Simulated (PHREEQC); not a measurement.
0.15 mol of Quartz (SiO2) reacts with 1 kg of water at 80 °C by the database's rate law, with 13 m² per mol, salt factor 1. O2 is buffered at 0.21 atm. CO2 is held at log p = -0.5 (atm). No other solid was allowed to form.

Base run: PHREEQC, ion-association model, phreeqc.dat. Each further column changes one thing. The table gives dissolved Si (mol/kgw).

| time (s) | base | surface area ten times larger | temperature from 80 to 95 °C |
|---|---|---|---|
| 125000 | 1.41e-6 | 1.39e-5 | 4.91e-6 |
| 250000 | 2.82e-6 | 2.75e-5 | 9.78e-6 |
| 500000 | 5.62e-6 | [?] | 1.94e-5 |
| 625000 | 7.01e-6 | 6.59e-5 | 2.42e-5 |
| 750000 | 8.41e-6 | 7.80e-5 | 2.89e-5 |
| 1000000 | 1.12e-5 | [?] | 3.83e-5 |
| 1120000 | 1.26e-5 | 0.000112 | 4.30e-5 |
| 1380000 | 1.53e-5 | [?] | 5.22e-5 |
| 1500000 | 1.67e-5 | 0.000144 | 5.67e-5 |
| 1620000 | 1.80e-5 | [?] | 6.12e-5 |
| 1880000 | 2.08e-5 | 0.000173 | 7.02e-5 |
| 2000000 | 2.21e-5 | 0.000182 | 7.46e-5 |

Problem. What belongs in the gaps?

Solution. 
- 500000, surface area ten times larger: 5.35e-5
- 1000000, surface area ten times larger: 0.000101
- 1380000, surface area ten times larger: 0.000134
- 1620000, surface area ten times larger: 0.000154

At this temperature some constants are extrapolated from 25 °C, and those without enthalpy data are left unchanged.
